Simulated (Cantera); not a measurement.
Cantera with NASA thermochemical tables; ideal gases at 1 bar, condensed phases pure. Values are per mole of reaction as written; species without (g) are pure solids or liquids, kept so even where they would boil at 1 bar. TiO: taken at fixed stoichiometry.

3 Ti + O3(g) ⇌ 3 TiO

```csv
T (K),ΔH° (kJ),ΔS° (J/K),ΔG° (kJ),log10 K,condensed phases
300,[?],[?],[?],[?],"Ti(α), TiO(s)"
2098,[?],[?],[?],[?],"Ti(l), TiO(l)"
2148,-1636.5,-142.5,-1330.4,32.35,"Ti(l), TiO(l)"
2198,[?],[?],[?],[?],"Ti(l), TiO(l)"
2248,-1637.7,-143.1,-1316.1,30.58,"Ti(l), TiO(l)"
2298,-1638.5,-143.4,-1309.0,29.75,"Ti(l), TiO(l)"
```

Q: What belongs in the gaps?

A: 
- 300, ΔH° (kJ): -1769.8
- 300, ΔS° (J/K): -226.8
- 300, ΔG° (kJ): -1701.8
- 300, log10 K: 296.30
- 2098, ΔH° (kJ): -1635.9
- 2098, ΔS° (J/K): -142.2
- 2098, ΔG° (kJ): -1337.5
- 2098, log10 K: 33.30
- 2198, ΔH° (kJ): -1637.1
- 2198, ΔS° (J/K): -142.8
- 2198, ΔG° (kJ): -1323.2
- 2198, log10 K: 31.45
